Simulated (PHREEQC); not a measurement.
Part of a PHREEQC output (ion-association model, phreeqc.dat) (species under 1e-09 mol/kgw left out):

```
Initial solution 1.

-----------------------------Solution composition------------------------------

	Elements           Molality       Moles

	Cl                6.800e-05   6.800e-05
	Cu(2)             6.900e-02   6.900e-02
	K                 6.800e-05   6.800e-05
	S(6)              9.800e-02   9.800e-02

----------------------------Description of solution----------------------------

                                       pH  =   1.669      Charge balance
                                       pe  =   4.000
    Specific Conductance (µS/cm,  25°C)  = 15220
                        Density (g/cm³)  =   1.00962
                               Volume (L)  =   1.00420
                        Activity of water  =   0.997
                 Ionic strength (mol/kgw)  =   1.829e-01
                       Mass of water (kg)  =   1.000e+00
                 Total alkalinity (eq/kg)  =  -5.800e-02
                       Temperature (°C)  =  25.00
                  Electrical balance (eq)  =  -7.980e-15
 Percent error, 100*(Cat-|An|)/(Cat+|An|)  =  -0.00
                               Iterations  =  10
                                  Total H  = 1.110704e+02
                                  Total O  = 5.589822e+01

----------------------------Distribution of species----------------------------

                                               Log       Log       Log    mole V
   Species          Molality    Activity  Molality  Activity     Gamma  cm³/mol

   H+              2.672e-02   2.140e-02    -1.573    -1.669    -0.096      0.00
   H2O             5.551e+01   9.972e-01     1.744    -0.001     0.000     18.07
Cl            6.800e-05
   Cl-             6.566e-05   4.742e-05    -4.183    -4.324    -0.141     18.44
   CuCl+           2.344e-06   1.699e-06    -5.630    -5.770    -0.140      1.11
Cu(2)         6.900e-02
   Cu+2            3.961e-02   1.331e-02    -1.402    -1.876    -0.473    -25.78
   CuSO4           2.939e-02   3.065e-02    -1.532    -1.514     0.018     13.09
   CuCl+           2.344e-06   1.699e-06    -5.630    -5.770    -0.140      1.11
   CuOH+           8.556e-09   6.203e-09    -8.068    -8.207    -0.140     (0)
K             6.800e-05
   K+              6.321e-05   4.543e-05    -4.199    -4.343    -0.143      9.33
   KSO4-           4.789e-06   3.599e-06    -5.320    -5.444    -0.124     34.48
S(6)          9.800e-02
   SO4-2           3.733e-02   1.128e-02    -1.428    -1.948    -0.520     16.01
   HSO4-           3.128e-02   2.347e-02    -1.505    -1.630    -0.125     40.63
   CuSO4           2.939e-02   3.065e-02    -1.532    -1.514     0.018     13.09
   KSO4-           4.789e-06   3.599e-06    -5.320    -5.444    -0.124     34.48

------------------------------Saturation indices-------------------------------

  Phase               SI** log IAP   log K(298 K,   1 atm)

  H2(g)           -11.39    -14.49   -3.10  H2
  H2O(g)           -1.50     -0.00    1.50  H2O
  O2(g)           -60.51    -63.40   -2.89  O2
  Sylvite          -9.57     -8.67    0.90  KCl

**For a gas, SI = log10(fugacity). Fugacity = pressure * phi / 1 atm.
  For ideal gases, phi = 1.
```

Q: What share of the S does its main species hold, and what mean charge does dissolved S carry?

A: SO4-2 holds 38 % of the S; over all its species the charge per S is -1.08.

No solid was allowed to form. Rows of some solids may be left out of the saturation table. The pe isn't typed and stays at its default of 4, so the indices of metals, sulfur and redox gases mean little.
